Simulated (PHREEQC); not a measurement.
Part of a PHREEQC output (ion-association model, phreeqc.dat) (species under 1e-09 mol/kgw left out):

```
Initial solution 1.

-----------------------------Solution composition------------------------------

	Elements           Molality       Moles

	K                 7.600e-02   7.600e-02
	Na                1.600e-01   1.600e-01
	P                 1.980e-01   1.980e-01

----------------------------Description of solution----------------------------

                                       pH  =   6.101      Charge balance
                                       pe  =   4.000
    Specific Conductance (µS/cm,  25°C)  = 16205
                        Density (g/cm³)  =   1.01621
                               Volume (L)  =   1.00946
                        Activity of water  =   0.993
                 Ionic strength (mol/kgw)  =   2.658e-01
                       Mass of water (kg)  =   1.000e+00
                 Total alkalinity (eq/kg)  =   3.800e-02
                       Temperature (°C)  =  25.00
                  Electrical balance (eq)  =   4.646e-10
 Percent error, 100*(Cat-|An|)/(Cat+|An|)  =   0.00
                               Iterations  =   8
                                  Total H  = 1.113704e+02
                                  Total O  = 5.629822e+01

----------------------------Distribution of species----------------------------

                                               Log       Log       Log    mole V
   Species          Molality    Activity  Molality  Activity     Gamma  cm³/mol

   H+              1.007e-06   7.920e-07    -5.997    -6.101    -0.104      0.00
   OH-             1.856e-08   1.269e-08    -7.732    -7.897    -0.165     -3.36
   H2O             5.551e+01   9.927e-01     1.744    -0.003     0.000     18.07
K             7.600e-02
   K+              7.474e-02   5.157e-02    -1.126    -1.288    -0.161      9.40
   KHPO4-          1.261e-03   9.192e-04    -2.899    -3.037    -0.137     38.87
Na            1.600e-01
   Na+             1.572e-01   1.155e-01    -0.804    -0.937    -0.134     -0.85
   NaHPO4-         2.825e-03   2.059e-03    -2.549    -2.686    -0.137     52.53
P             1.980e-01
   H2PO4-          1.600e-01   1.166e-01    -0.796    -0.933    -0.137     33.97
   HPO4-2          3.393e-02   9.141e-03    -1.469    -2.039    -0.570      8.54
   NaHPO4-         2.825e-03   2.059e-03    -2.549    -2.686    -0.137     52.53
   KHPO4-          1.261e-03   9.192e-04    -2.899    -3.037    -0.137     38.87
   H3PO4           1.279e-05   1.360e-05    -4.893    -4.867     0.027     47.41
   PO4-3           1.340e-07   5.204e-09    -6.873    -8.284    -1.411    -19.39

------------------------------Saturation indices-------------------------------

  Phase               SI** log IAP   log K(298 K,   1 atm)

  H2(g)           -20.25    -23.35   -3.10  H2
  H2O(g)           -1.51     -0.00    1.50  H2O
  O2(g)           -42.79    -45.68   -2.89  O2

**For a gas, SI = log10(fugacity). Fugacity = pressure * phi / 1 atm.
  For ideal gases, phi = 1.
```

Task: What share of the P does its main species hold, and what mean charge does dissolved P carry?

Result: H2PO4- holds 81 % of the P; over all its species the charge per P is -1.17.

Precipitation was switched off in this run. Complexes and solids missing from the database can't appear. Rows of some solids may be left out of the saturation table. The pe isn't typed and stays at its default of 4, so the indices of metals, sulfur and redox gases mean little.
